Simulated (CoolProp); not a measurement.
A simple Rankine cycle with CF3OCH3 (HFE-143m): condensing at 300.15 K, boiler at 1.53 MPa, turbine inlet 341.1 K, turbine efficiency 0.6, pump efficiency 0.7, no recuperator. Each further row changes one setting.

Values from CoolProp's reference Helmholtz-energy equation of state, Akasaka 2012.

| case | thermal efficiency (%) | net work (kJ/kg) | heat in (kJ/kg) | turbine exit temperature (K) | volume ratio over the turbine |
|---|---|---|---|---|---|
| as stated | 5.3 | 10.5 | 200 | 312.2 | 2.75 |
| turbine inlet 361.1 K | 5.3 | 12.1 | 226 | 335.0 | 2.65 |
| condensing temperature 292.15 K | 6.4 | 13.5 | 212 | 306.4 | 3.52 |
| boiler pressure 1.07 MPa | 3.5 | 7.32 | 211 | 325.7 | 1.81 |
| turbine efficiency 0.5 | 4.3 | 8.57 | 200 | 314.0 | 2.78 |
